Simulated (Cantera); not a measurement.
A freely propagating, adiabatic, planar premixed flame of C2H4 : O2 : N2 = 1 : 4.05 : 15.2 (molar parts), unburnt at 675 K and 13300 Pa; mixture-averaged transport, grid criteria slope 0.08 and curve 0.16, no radiation.

Model: GRI-Mech 3.0 (53 species, 325 reactions), integrated in Cantera. GRI-Mech 3.0 was tuned for natural gas; its chemistry of ethylene as a main component is partial and can be far from experiment. Burning velocities carry a grid error of a few per cent, more on coarse grids.

Task: What does this change do: inlet temperature 675 to 350 K?

Result: 
| quantity | before | after |
|---|---|---|
| laminar burning velocity | 317 cm/s | 100 cm/s |
| thermal thickness | 1.87 mm | 1.96 mm |
| peak x(CH3) | 0.000785 | 0.000613 |
| peak x(H2O2) | 5.04e-5 | 3.30e-5 |
| peak x(C2H2) | 0.00126 | 0.000809 |

Task: What does this change do: C2H4 1 to 1.3 parts?

Result: 
```
quantity                    before     after
------------------------  --------  --------
laminar burning velocity  317 cm/s  375 cm/s
thermal thickness          1.87 mm   1.66 mm
peak x(CH3)               0.000785   0.00122
peak x(H2O2)               5.04e-5   5.02e-5
peak x(C2H2)               0.00126   0.00280
```
